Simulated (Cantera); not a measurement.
A perfectly stirred reactor is fed with 1.66 % C₂H₄, 9.74 % O₂, 88.6 % N₂, equivalence ratio 0.51, at 77000 Pa; it is adiabatic with a 700 K inlet, and is followed from long to short residence time, starting on the burning branch (τ in s: 0.055, 0.026, 0.012, 0.0057, 0.0027, 0.0013, 0.0006, 0.00028, 0.00013, 6.2e-05).

Model: GRI-Mech 3.0 (53 species, 325 reactions), integrated in Cantera. GRI-Mech 3.0 was tuned for natural gas; its chemistry of ethylene as a main component is partial and can be far from experiment.

x: mole fraction; the columns are a selection and need not sum to one.

| τ (s) | T (K) | x C₂H₄ | x O₂ | x HCO | x H₂O | x HO₂ |
|---|---|---|---|---|---|---|
| 0.055 | 1335 | 2.06e-5 | 0.0482 | 4.54e-8 | 0.0328 | ? |
| 0.026 | 1327 | 3.05e-5 | 0.0485 | 9.90e-8 | 0.0327 | ? |
| 0.012 | 1315 | 4.74e-5 | 0.0490 | 2.20e-7 | 0.0325 | ? |
| 0.0057 | 1297 | 7.78e-5 | 0.0500 | 4.71e-7 | 0.0321 | ? |
| 0.0027 | 1267 | 0.000150 | 0.0517 | 9.99e-7 | 0.0316 | ? |
| 0.0013 | 700 | 0.0166 | 0.0974 | <1e-12 | <1e-12 | <1e-12 |
| 0.00060 | 700 | 0.0166 | 0.0974 | <1e-12 | <1e-12 | <1e-12 |
| 0.00028 | 700 | 0.0166 | 0.0974 | <1e-12 | <1e-12 | <1e-12 |
| 0.00013 | 700 | 0.0166 | 0.0974 | <1e-12 | <1e-12 | <1e-12 |
| 6.2e-5 | 700 | 0.0166 | 0.0974 | <1e-12 | <1e-12 | <1e-12 |

**Question.** Fill in the missing entries.

**Answer.** 
- 0.055, x HO₂: 6.31e-6
- 0.026, x HO₂: 8.79e-6
- 0.012, x HO₂: 1.21e-5
- 0.0057, x HO₂: 1.65e-5
- 0.0027, x HO₂: 2.38e-5
